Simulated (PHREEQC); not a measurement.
PHREEQC input (ion-association model, wateq4f.dat):

```
SOLUTION 1
  temp 25
  units mol/kgw
  pH 7 charge
  As(5) 0.018
  Na 0.036
  S(6) 0.307
  Cu(2) 0.007
  B 0.06
END
```

Output (species under 1e-12 mol/kgw left out):

```
Initial solution 1.

-----------------------------Solution composition------------------------------

	Elements           Molality       Moles

	As(5)             1.800e-02   1.800e-02
	B                 6.000e-02   6.000e-02
	Cu(2)             7.000e-03   7.000e-03
	Na                3.600e-02   3.600e-02
	S(6)              3.070e-01   3.070e-01

----------------------------Description of solution----------------------------

                                       pH  =   0.639      Charge balance
                                       pe  =   4.000
                        Activity of water  =   0.988
                 Ionic strength (mol/kgw)  =   3.822e-01
                       Mass of water (kg)  =   1.000e+00
                 Total alkalinity (eq/kg)  =  -5.820e-01
                       Temperature (°C)  =  25.00
                  Electrical balance (eq)  =   5.074e-12
 Percent error, 100*(Cat-|An|)/(Cat+|An|)  =   0.00
                               Iterations  =  11
                                  Total H  = 1.118104e+02
                                  Total O  = 5.698622e+01

----------------------------Distribution of species----------------------------

                                               Log       Log       Log    mole V
   Species          Molality    Activity  Molality  Activity     Gamma  cm³/mol

   H+              2.969e-01   2.297e-01    -0.527    -0.639    -0.112      0.00
   H2O             5.551e+01   9.877e-01     1.744    -0.005     0.000     18.07
As(5)         1.800e-02
   H3AsO4          1.743e-02   1.904e-02    -1.759    -1.720     0.038     (0)
   H2AsO4-         5.685e-04   4.153e-04    -3.245    -3.382    -0.136     (0)
   HAsO4-2         4.392e-10   1.251e-10    -9.357    -9.903    -0.545     (0)
B             6.000e-02
   H3BO3           6.000e-02   6.552e-02    -1.222    -1.184     0.038     (0)
   H2BO3-          2.657e-10   1.641e-10    -9.576    -9.785    -0.209     (0)
Cu(2)         7.000e-03
   Cu+2            4.950e-03   1.337e-03    -2.305    -2.874    -0.569     (0)
   CuSO4           2.050e-03   2.238e-03    -2.688    -2.650     0.038     (0)
   CuOH+           8.581e-11   5.749e-11   -10.066   -10.240    -0.174     (0)
Na            3.600e-02
   Na+             3.456e-02   2.473e-02    -1.461    -1.607    -0.145     (0)
   NaSO4-          1.437e-03   1.017e-03    -2.842    -2.993    -0.150     (0)
S(6)          3.070e-01
   HSO4-           2.676e-01   1.831e-01    -0.572    -0.737    -0.165     (0)
   SO4-2           3.589e-02   8.200e-03    -1.445    -2.086    -0.641     (0)
   CuSO4           2.050e-03   2.238e-03    -2.688    -2.650     0.038     (0)
   NaSO4-          1.437e-03   1.017e-03    -2.842    -2.993    -0.150     (0)

------------------------------Saturation indices-------------------------------

  Phase               SI** log IAP   log K(298 K,   1 atm)

  Antlerite       -16.46     -8.17    8.29  Cu3(OH)4SO4
  As2O5(cr)       -11.65     -3.42    8.23  As2O5
  Brochantite     -25.12     -9.78   15.34  Cu4(OH)6SO4
  Chalcanthite     -2.35     -4.99   -2.64  CuSO4:5H2O
  Cu(OH)2         -10.25     -1.61    8.64  Cu(OH)2
  Cu3(AsO4)2:6w   -15.36    -50.48  -35.12  Cu3(AsO4)2:6H2O
  CuOCuSO4        -18.09     -6.56   11.53  CuO:CuSO4
  CuSO4            -7.97     -4.96    3.01  CuSO4
  H2(g)            -9.28    -12.43   -3.15  H2
  H2O(g)           -1.52     -0.01    1.51  H2O
  Langite         -26.58     -9.79   16.79  Cu4(OH)6SO4:H2O
  Mirabilite       -4.24     -5.35   -1.11  Na2SO4:10H2O
  O2(g)           -64.64    -67.54   -2.89  O2
  Tenorite         -9.22     -1.60    7.62  CuO
  Thenardite       -5.12     -5.30   -0.18  Na2SO4

**For a gas, SI = log10(fugacity). Fugacity = pressure * phi / 1 atm.
  For ideal gases, phi = 1.
```

No solid was allowed to form. The database has no arsenate complexes of Cu. Rows of some solids may be left out of the saturation table. The pe isn't typed and stays at its default of 4, so the indices of metals, sulfur and redox gases mean little.
